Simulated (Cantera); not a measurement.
A Cantera script and what it prints.

```python
import numpy as np
import cantera as ct

gas_names = """
    C CCL CCL2 CCL3 CCL4 CH CHCL CHCL3 CH2 CH2CL2 CH3 CH3CL CH4 C2 C2CL2 C2CL4 C2CL6 C2H C2HCL
    C2H2,acetylene C2H2,vinylidene C2H3,vinyl C2H4 C2H5 C2H6 C3 C3H3,propargyl C3H4,allene C3H4,propyne
    C3H4,cyclo- C3H5,allyl C3H6,propylene C3H6,cyclo- C3H7,n-propyl C3H7,i-propyl C3H8 C4 C4H2
    C4H4,1,3-cyclo- C4H6,butadiene C4H6,2-butyne C4H6,cyclo- C4H8,1-butene C4H8,cis2-buten
    C4H8,tr2-butene C4H8,isobutene C4H8,cyclo- C4H9,n-butyl C4H9,i-butyl C4H9,s-butyl C4H9,t-butyl
    C4H10,isobutane C4H10,n-butane C5 C5H6,1,3cyclo- C5H8,cyclo- C5H10,1-pentene C5H10,cyclo-
    C5H11,pentyl C5H11,t-pentyl C5H12,n-pentane C5H12,i-pentane CH3C(CH3)2CH3 C6H2 C6H5,phenyl C6H6
    C6H10,cyclo- C6H12,1-hexene C6H12,cyclo- C6H13,n-hexyl C7H7,benzyl C7H8 C7H14,1-heptene
    C7H15,n-heptyl C7H16,n-heptane C8H8,styrene C8H10,ethylbenz C8H16,1-octene C8H17,n-octyl
    C8H18,isooctane C8H18,n-octane C9H19,n-nonyl C10H8,naphthale C10H21,n-decyl C12H9,o-bipheny
    C12H10,bipheny CL CL2 H HCL H2
""".split()
cond_names = """
    C(gr) C6H6(L) C7H8(L) C8H18(L),n-octa
""".split()


def load(file, names, dense=False):
    # The tables refer to 1 bar. Condensed volumes are neglected.
    table = {s.name: s for s in ct.Species.list_from_file(file)}
    out = []
    for n in names:
        d = dict(table[n].input_data)
        d["thermo"] = dict(d["thermo"], **{"reference-pressure": 1e5})
        if dense:
            d["equation-of-state"] = {"model": "constant-volume", "density": "1e6 g/cm^3"}
        out.append(ct.Species.from_dict(d))
    return out


gas = ct.Solution(thermo="ideal-gas", species=load("nasa_gas.yaml", gas_names))
cond = {s.name: ct.Solution(thermo="fixed-stoichiometry", species=[s], name=s.name)
        for s in load("nasa_condensed.yaml", cond_names, dense=True)}
atoms = {
    'CCl4': {'C': 1, 'CL': 4},
    'CH4': {'C': 1, 'H': 4},
    'H2': {'H': 2},
}
top_T = {'C(gr)': 4500}  # K; cautious upper limits of use, not melting points


def equilibrate(T, P, feed):
    n = {}
    for name, mol in feed.items():
        for a, k in atoms[name].items():
            n[a] = n.get(a, 0.0) + k * mol
    gas.TPX = T, P, n
    mass = sum(n.values()) * gas.mean_molecular_weight
    gas.equilibrate("TP")
    valid = [c for c in cond.values() if c.min_temp <= T <= top_T.get(c.name, c.max_temp)]
    mix = ct.Mixture([(gas, mass / gas.mean_molecular_weight)] + [(c, 0.0) for c in valid])
    mix.T, mix.P = T, P
    mix.equilibrate("TP", solver="vcs", rtol=1e-11, max_steps=5000)
    return mix


results = []
feed = {'CCl4': 1, 'CH4': 0.036, 'H2': 3.5}  # mol
P = 23000  # Pa
for T in [3075, 3125, 3175, 3225, 3275, 3325, 3375, 3425, 3475]:
    mix = equilibrate(T, P, feed)
    results.append((T, P, feed, dict(zip(mix.species_names, mix.species_moles))))

top = {s: max(r[3][s] / sum(r[3][g] for g in gas_names) for r in results) for s in gas_names}
cols = sorted((s for s in top if top[s] > 1e-06), key=lambda s: -top[s])[:8]
seen = [c for c in cond_names if any(r[3].get(c, 0) > 1e-12 for r in results)]
print("log10 of partial pressures in bar; condensed amounts in mol")
print(f"{'T/K':>10s}" + "".join(f"{s[:9]:>10s}" for s in cols + seen))
for T, P, feed, n in results:
    ng = sum(n[g] for g in gas_names)
    print(f"{T:10.4g}" + "".join(f"{np.log10(max(n[s] / ng * P / 1e5, 1e-99)):10.3f}" for s in cols)
          + "".join(f"{n.get(c, 0):10.4g}" for c in seen))
```

It prints:

```
log10 of partial pressures in bar; condensed amounts in mol
       T/K         H       HCL        CL        H2        C3 C2H2,acet       C2H         C     C(gr)
      3075    -1.356    -1.089    -1.309    -1.304    -3.167    -2.418    -3.189    -3.993    0.6637
      3125    -1.306    -1.130    -1.277    -1.329    -2.951    -2.384    -3.051    -3.800    0.5639
      3175    -1.260    -1.177    -1.250    -1.358    -2.742    -2.356    -2.921    -3.612    0.4248
      3225    -1.218    -1.228    -1.226    -1.392    -2.540    -2.335    -2.797    -3.431    0.2258
      3275    -1.180    -1.283    -1.207    -1.430    -2.375    -2.340    -2.700    -3.266         0
      3325    -1.140    -1.335    -1.190    -1.460    -2.350    -2.428    -2.692    -3.150         0
      3375    -1.103    -1.391    -1.176    -1.494    -2.334    -2.524    -2.693    -3.041         0
      3425    -1.071    -1.449    -1.164    -1.533    -2.324    -2.626    -2.700    -2.937         0
      3475    -1.041    -1.510    -1.153    -1.575    -2.322    -2.735    -2.714    -2.838         0
```

Equilibrium computed with Cantera from the NASA thermochemical tables; the gas is ideal and each condensed phase is pure. The tables' values for CCl are old estimates; treat these amounts as uncertain.
